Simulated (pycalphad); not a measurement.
Source of the numbers: pycalphad with the COST 507 light-alloy database (1999); pressure 1 atm. The database dates from 1999; later assessments differ in places, in temperatures and in the compounds included.

Molar enthalpy of Al-1.178Si-0.1292C (wt.%) in equilibrium (SER reference):

```
T (°C)  H (kJ/mol)                        phases
------  ----------  ----------------------------
1577         58.55                        liquid
1527         56.97                        liquid
1477         55.18                liquid + AL4C3
1377         51.67                liquid + AL4C3
1277         48.38                liquid + AL4C3
1177         45.17                liquid + AL4C3
1077         41.99                liquid + AL4C3
977          38.82                liquid + AL4C3
877          35.66                liquid + AL4C3
777          32.49                liquid + AL4C3
677          29.31              liquid + AL8SIC7
577          15.62                 fcc + AL4SIC4
527          14.02  fcc + AL4SIC4 + diamond (Si)
477          12.33  fcc + AL4SIC4 + diamond (Si)
377           9.20  fcc + diamond (Si) + AL8SIC7
277           6.33  fcc + diamond (Si) + AL8SIC7
```

Cooling from 1527 °C to 577 °C, across the freezing range, releases 41.3 kJ/mol, or 1530 J/g. The slope is 32 J/(mol K) in the liquid and 32 J/(mol K) just below the solidus, where it includes any heat of precipitation. Liquidus 1510 °C, solidus 599 °C. Changes were sought between steps of 50 K, so a narrower field can be missed.

Database names, with the compositions (at.%) that they take in these runs: AL4C3: Al 57 C 43; AL8SIC7: Al 50 C 44 Si 6; AL4SIC4: Al 44 C 44 Si 11.
